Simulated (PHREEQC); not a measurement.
Part of a PHREEQC output (ion-association model, wateq4f.dat) (species under 1e-09 mol/kgw left out):

```
Initial solution 1.

-----------------------------Solution composition------------------------------

	Elements           Molality       Moles

	Cl                5.960e-03   5.960e-03
	Cu(2)             2.900e-03   2.900e-03
	S(6)              9.800e-02   9.800e-02
	Zn                9.800e-02   9.800e-02

----------------------------Description of solution----------------------------

                                       pH  =   4.516      Charge balance
                                       pe  =   4.000
                        Activity of water  =   0.998
                 Ionic strength (mol/kgw)  =   1.893e-01
                       Mass of water (kg)  =   1.000e+00
                 Total alkalinity (eq/kg)  =  -1.600e-04
                       Temperature (°C)  =  75.00
                  Electrical balance (eq)  =  -7.522e-12
 Percent error, 100*(Cat-|An|)/(Cat+|An|)  =  -0.00
                               Iterations  =   9
                                  Total H  = 1.110126e+02
                                  Total O  = 5.589824e+01

----------------------------Distribution of species----------------------------

                                               Log       Log       Log    mole V
   Species          Molality    Activity  Molality  Activity     Gamma  cm³/mol

   H+              3.886e-05   3.045e-05    -4.411    -4.516    -0.106      0.00
   OH-             9.289e-09   6.393e-09    -8.032    -8.194    -0.162     (0)
   H2O             5.551e+01   9.976e-01     1.744    -0.001     0.000     18.48
Cl            5.960e-03
   Cl-             4.752e-03   3.292e-03    -2.323    -2.483    -0.159     (0)
   ZnCl+           1.151e-03   8.062e-04    -2.939    -3.094    -0.155     (0)
   CuCl+           4.969e-05   3.479e-05    -4.304    -4.459    -0.155     (0)
   ZnCl2           3.160e-06   3.301e-06    -5.500    -5.481     0.019     (0)
   CuCl2           9.356e-08   9.773e-08    -7.029    -7.010     0.019     (0)
   ZnOHCl          4.708e-08   4.917e-08    -7.327    -7.308     0.019     (0)
   ZnCl3-          2.252e-08   1.577e-08    -7.648    -7.802    -0.155     (0)
Cu(2)         2.900e-03
   Cu+2            1.607e-03   4.825e-04    -2.794    -3.317    -0.522     (0)
   CuSO4           1.238e-03   1.293e-03    -2.907    -2.888     0.019     (0)
   CuCl+           4.969e-05   3.479e-05    -4.304    -4.459    -0.155     (0)
   Cu2(OH)2+2      2.763e-06   7.673e-07    -5.559    -6.115    -0.556     (0)
   CuOH+           2.257e-07   1.580e-07    -6.646    -6.801    -0.155     (0)
   CuCl2           9.356e-08   9.773e-08    -7.029    -7.010     0.019     (0)
   Cu(OH)2         1.036e-08   1.082e-08    -7.985    -7.966     0.019     (0)
S(6)          9.800e-02
   ZnSO4           4.196e-02   4.383e-02    -1.377    -1.358     0.019     (0)
   SO4-2           3.664e-02   9.765e-03    -1.436    -2.010    -0.574     (0)
   Zn(SO4)2-2      9.009e-03   2.502e-03    -2.045    -2.602    -0.556     (0)
   CuSO4           1.238e-03   1.293e-03    -2.907    -2.888     0.019     (0)
   HSO4-           1.445e-04   1.028e-04    -3.840    -3.988    -0.148     (0)
Zn            9.800e-02
   Zn+2            4.586e-02   1.377e-02    -1.339    -1.861    -0.522     (0)
   ZnSO4           4.196e-02   4.383e-02    -1.377    -1.358     0.019     (0)
   Zn(SO4)2-2      9.009e-03   2.502e-03    -2.045    -2.602    -0.556     (0)
   ZnCl+           1.151e-03   8.062e-04    -2.939    -3.094    -0.155     (0)
   ZnOH+           1.754e-05   1.273e-05    -4.756    -4.895    -0.139     (0)
   ZnCl2           3.160e-06   3.301e-06    -5.500    -5.481     0.019     (0)
   ZnOHCl          4.708e-08   4.917e-08    -7.327    -7.308     0.019     (0)
   ZnCl3-          2.252e-08   1.577e-08    -7.648    -7.802    -0.155     (0)

------------------------------Saturation indices-------------------------------

  Phase               SI** log IAP   log K(348 K,   1 atm)

  Antlerite        -2.19      6.10    8.29  Cu3(OH)4SO4
  Atacamite        -0.94      4.43    5.37  Cu2(OH)3Cl
  Bianchite        -2.10     -3.88   -1.78  ZnSO4:6H2O
  Brochantite      -3.52     11.82   15.34  Cu4(OH)6SO4
  Chalcanthite     -2.84     -5.33   -2.49  CuSO4:5H2O
  Cu(OH)2          -1.32      5.71    7.03  Cu(OH)2
  CuOCuSO4         -7.40      0.39    7.79  CuO:CuSO4
  CuSO4            -6.43     -5.33    1.10  CuSO4
  Goslarite        -2.27     -3.88   -1.61  ZnSO4:7H2O
  H2(g)           -17.03    -20.37   -3.34  H2
  H2O(g)           -0.40     -0.00    0.40  H2O
  Langite          -0.81     11.81   12.62  Cu4(OH)6SO4:H2O
  Melanothallite  -10.71     -8.28    2.43  CuCl2
  O2(g)           -34.73    -37.83   -3.10  O2
  Tenorite         -0.30      5.72    6.02  CuO
  Zincite(c)       -1.67      7.17    8.84  ZnO
  Zincosite        -4.86     -3.87    0.99  ZnSO4
  Zn(OH)2-a        -5.28      7.17   12.45  Zn(OH)2
  Zn(OH)2-b        -4.58      7.17   11.75  Zn(OH)2
  Zn(OH)2-c        -5.03      7.17   12.20  Zn(OH)2
  Zn(OH)2-e        -4.33      7.17   11.50  Zn(OH)2
  Zn(OH)2-g        -4.54      7.17   11.71  Zn(OH)2
  Zn2(OH)2SO4      -4.20      3.30    7.50  Zn2(OH)2SO4
  Zn2(OH)3Cl       -7.86      7.34   15.20  Zn2(OH)3Cl
  Zn3O(SO4)2      -13.07     -0.57   12.49  ZnO:2ZnSO4
  Zn4(OH)6SO4     -10.76     17.64   28.40  Zn4(OH)6SO4
  Zn5(OH)8Cl2     -16.65     21.85   38.50  Zn5(OH)8Cl2
  ZnCl2           -12.02     -6.83    5.19  ZnCl2
  ZnMetal         -31.75     -9.86   21.89  Zn
  ZnO(a)           -4.14      7.17   11.31  ZnO
  ZnSO4:H2O        -2.18     -3.87   -1.69  ZnSO4:H2O

**For a gas, SI = log10(fugacity). Fugacity = pressure * phi / 1 atm.
  For ideal gases, phi = 1.
```

What share of the Cu does its main species hold, and what mean charge does dissolved Cu carry?

Cu+2 holds 55 % of the Cu; over all its species the charge per Cu is 1.13.

No solid was allowed to form. Away from 25 °C the constants follow the database's enthalpies or fits; those with neither stay at their 25 °C values. Rows of some solids may be left out of the saturation table. The pe isn't typed and stays at its default of 4, so the indices of metals, sulfur and redox gases mean little. Solids whose constants lack an enthalpy keep their 25 °C log K in the table.
